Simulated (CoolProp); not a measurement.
The fluid at 293.15 K and 0.183 MPa is compressed adiabatically to 0.418 MPa with isentropic efficiency 0.75. The same conditions are run with several fluids, on thermodynamics alone (safety and materials aside).

Values from CoolProp's reference Helmholtz-energy equation of state of each fluid (R236FA: Pan 2012; R125: Lemmon 2005; CHF3 (R23): Penoncello 2003; R410A: Lemmon 2003; chlorine: Thol 2021). Blends and air are pseudo-pure fits.

```csv
fluid,work (kJ/kg),final temperature (K),final density (kg/m³)
R236FA,16.6,317.4,27.2
R125,22.3,323.1,19.6
CHF3 (R23),40.3,347.4,10.3
R410A,38.1,340.6,11.1
chlorine,40.9,378.6,9.65
```
